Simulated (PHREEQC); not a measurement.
PHREEQC input (ion-association model, wateq4f.dat):

```
SOLUTION 1
  temp 20
  units mol/kgw
  pH 7 charge
  F 0.091
  N(-3) 0.058
  Si 1.4e-06
END
```

Output (species under 1e-08 mol/kgw left out):

```
Initial solution 1.

-----------------------------Solution composition------------------------------

	Elements           Molality       Moles

	F                 9.100e-02   9.100e-02
	N(-3)             5.800e-02   5.800e-02
	Si                1.400e-06   1.400e-06

----------------------------Description of solution----------------------------

                                       pH  =   3.384      Charge balance
                                       pe  =   4.000
                        Activity of water  =   0.998
                 Ionic strength (mol/kgw)  =   5.849e-02
                       Mass of water (kg)  =   1.000e+00
                 Total alkalinity (eq/kg)  =  -3.300e-02
                       Temperature (°C)  =  20.00
                  Electrical balance (eq)  =  -8.427e-17
 Percent error, 100*(Cat-|An|)/(Cat+|An|)  =  -0.00
                               Iterations  =  17
                                  Total H  = 1.112774e+02
                                  Total O  = 5.550622e+01

----------------------------Distribution of species----------------------------

                                               Log       Log       Log    mole V
   Species          Molality    Activity  Molality  Activity     Gamma  cm³/mol

   H+              4.864e-04   4.126e-04    -3.313    -3.384    -0.071      0.00
   H2O             5.551e+01   9.976e-01     1.744    -0.001     0.000     18.05
F             9.100e-02
   F-              5.367e-02   4.305e-02    -1.270    -1.366    -0.096     (0)
   HF              2.405e-02   2.437e-02    -1.619    -1.613     0.006     (0)
   HF2-            4.813e-03   3.861e-03    -2.318    -2.413    -0.096     (0)
   H2F2            1.825e-03   1.850e-03    -2.739    -2.733     0.006     (0)
   SiF6-2          1.400e-06   6.248e-07    -5.854    -6.204    -0.350     (0)
N(-3)         5.800e-02
   NH4+            5.800e-02   4.719e-02    -1.237    -1.326    -0.090     (0)
   NH3             4.549e-08   4.549e-08    -7.342    -7.342     0.000     (0)
Si            1.400e-06
   SiF6-2          1.400e-06   6.248e-07    -5.854    -6.204    -0.350     (0)

------------------------------Saturation indices-------------------------------

  Phase               SI** log IAP   log K(293 K,   1 atm)

  Chalcedony      -11.25    -14.86   -3.61  SiO2
  Cristobalite    -11.20    -14.86   -3.66  SiO2
  H2(g)           -14.77    -17.90   -3.13  H2
  H2O(g)           -1.64     -0.00    1.64  H2O
  NH3(g)           -9.21     -7.34    1.87  NH3
  O2(g)           -55.38    -58.23   -2.85  O2
  Quartz          -10.80    -14.86   -4.06  SiO2
  Silicagel       -11.78    -14.86   -3.07  SiO2
  SiO2(a)         -12.10    -14.86   -2.75  SiO2

**For a gas, SI = log10(fugacity). Fugacity = pressure * phi / 1 atm.
  For ideal gases, phi = 1.
```

Precipitation was switched off in this run. Complexes and solids missing from the database can't appear. SiF6-2 is the database's only silicon fluoride. Rows of some solids may be left out of the saturation table. The pe isn't typed and stays at its default of 4, so the indices of metals, sulfur and redox gases mean little.
